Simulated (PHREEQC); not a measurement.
**Ultrapure water in contact with air or piping: speciation**

A made-up water analysis in mmol/kgw, 25 °C, pH 5.77, pe -0.7:

```csv
constituent,mmol/kgw
Na,0.00703
K,0.00032
Ca,0.0025
Mg,0.00542
Cl,0.00383
S(6),0.00391
Alkalinity (meq/kgw),0.0106
Mn(2),4.43e-05
B,0.00063
Ba,8.44e-06
Si,0.000214
N(-3),2.53e-05
Fe(2),3.63e-06
```

Valence states are taken as typed.

The numbers come from PHREEQC with the ion-association model, phreeqc.dat.

### Question
Give the saturation index SI = log(IAP/K) of Rhodochrosite (MnCO3), Quartz (SiO2), Barite (BaSO4), before anything precipitates. Which could form?

### Answer
Rhodochrosite -5.71; Quartz -2.69; Barite -3.66. All of them are undersaturated. (pH 5.77.)

A positive SI says that a solid can form, not how fast.
